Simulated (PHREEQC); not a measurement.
Dissolve 0.0031 mol KH2PO4, 0.0001 mol Na2SO4, 0.26 mol KCl and 0.1 mol NaHCO3 per kg of water at 88 °C. Closed to the air; pH follows from the charge balance.

The numbers come from PHREEQC with the ion-association model, phreeqc.dat.

### Question
The ionic strength comes out as 0.362 mol/kgw. What activity coefficients do H2PO4-, HPO4-2, NaHPO4-, K+, HCO3- get?

### Answer
H2PO4- 0.68, HPO4-2 0.20, NaHPO4- 0.68, K+ 0.63, HCO3- 0.68.

Precipitation was switched off in this run. Complexes and solids missing from the database can't appear. Constants without temperature data keep their 25 °C values here.
